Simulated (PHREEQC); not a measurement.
0.13 mol of Quartz (SiO2) reacts with 1 kg of water at 25 °C by the database's rate law, with 76 m² per mol, salt factor 1. Oxygen alone is held at its pressure in air (log pO2 = -0.68). The system is closed to CO2. No other solid was allowed to form.

All values are PHREEQC results (ion-association model, phreeqc.dat), not measurements.

| time (s) | pH | dissolved Si (mol/kgw) | SI of Quartz |
|---|---|---|---|
| 3.12e7 | 6.98 | 6.09e-6 | -1.24 |
| 6.25e7 | 6.96 | 1.18e-5 | -0.95 |
| 9.38e7 | (withheld) | 1.72e-5 | -0.78 |
| 1.25e8 | (withheld) | 2.23e-5 | -0.67 |
| 1.56e8 | (withheld) | 2.71e-5 | -0.59 |
| 1.88e8 | (withheld) | 3.16e-5 | -0.52 |
| 2.19e8 | (withheld) | 3.59e-5 | -0.47 |
| 2.50e8 | 6.90 | 3.99e-5 | -0.42 |
| 2.81e8 | (withheld) | 4.36e-5 | -0.38 |
| 3.12e8 | 6.88 | 4.72e-5 | -0.35 |
| 3.44e8 | 6.88 | 5.05e-5 | -0.32 |
| 3.75e8 | 6.87 | 5.37e-5 | -0.29 |
| 4.06e8 | 6.87 | 5.66e-5 | -0.27 |
| 4.38e8 | 6.86 | 5.94e-5 | -0.25 |
| 4.69e8 | 6.86 | 6.21e-5 | -0.23 |
| 5.00e8 | 6.85 | 6.45e-5 | -0.21 |

Q: Fill in the missing entries.

A: 
- 9.38e7, pH: 6.95
- 1.25e8, pH: 6.94
- 1.56e8, pH: 6.93
- 1.88e8, pH: 6.92
- 2.19e8, pH: 6.91
- 2.81e8, pH: 6.89

Species that the database lacks are ignored.
